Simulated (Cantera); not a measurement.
Mixture: C₂H₄ : O₂ : N₂ = 1 : 7.32 : 27.5 (molar parts), equivalence ratio 0.41, at 26300 Torr, adiabatic and at constant pressure. Ignition delay is the time to a rise of 400 K.

Detailed kinetics in Cantera: GRI-Mech 3.0 (53 species, 325 reactions). GRI-Mech 3.0 was tuned for natural gas; its chemistry of ethylene as a main component is partial and can be far from experiment. The pressure lies above the range GRI-Mech 3.0 was tuned for (to about 10 atm).

Q: What does this change do: 0.068 parts H2O added?

A: 
```tsv
quantity	before	after
delay at 1050 K	11.3 ms	4.45 ms
delay at 1250 K	0.456 ms	0.348 ms
delay at 1450 K	15.0 µs	14.4 µs
delay at 1650 K	1.82 µs	1.82 µs
apparent activation energy between 1550 and 1750 K	150 kJ/mol	150 kJ/mol
```
